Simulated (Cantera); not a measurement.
# Ignition delay

Mixture: C2H4 : O2 : N2 = 1 : 2.31 : 11.8 (molar parts), equivalence ratio 1.3, at 2000000 Pa, adiabatic and at constant volume. Ignition delay is the time to a rise of 400 K.

Cantera simulation using GRI-Mech 3.0 (53 species, 325 reactions); the numbers are that mechanism's predictions, not measurements. GRI-Mech 3.0 was tuned for natural gas; its chemistry of ethylene as a main component is partial and can be far from experiment. The pressure lies above the range GRI-Mech 3.0 was tuned for (to about 10 atm).

| T0 (K) | delay (ms) |
|---|---|
| 1200 | 1.16 |
| 1275 | 0.217 |
| 1350 | 0.0472 |
| 1425 | 0.0124 |
| 1500 | 0.00449 |
| 1575 | 0.00235 |
| 1650 | 0.00151 |
| 1725 | 0.00108 |
| 1800 | 0.000817 |

* **apparent activation energy between 1650 and 1800 K**: 100 kJ/mol
